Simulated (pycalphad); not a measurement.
Source of the numbers: pycalphad with the COST 507 light-alloy database (1999); pressure 1 atm. The data set is of 1999 and partly superseded. Phase fractions are per mole of atoms.

### Question
Give the equilibrium state of Al-0.89N (at.%) at 875 K.

### Answer
fcc, fraction 0.982, with <0.01 N at.%; ALN, fraction 0.018, with 50.0 N at.%.

### Question
Give the equilibrium state of Al-0.89N (at.%) at 1325 K.

### Answer
```
T = 1325.00 K, P = 101325 Pa, N = 1 mol of atoms
G = -70327 J/mol, H = 38129 J/mol, S = 81.85 J/(mol K)  (SER reference)
chemical potentials (J/mol): Al -68129, N -315027
phase             fraction      x(Al)       x(N)
LIQUID              0.9833     0.9994   0.000575
ALN                 0.0167     0.5000     0.5000
```

Database names, with the compositions (at.%) that they take in these runs: ALN: Al 50 N 50.
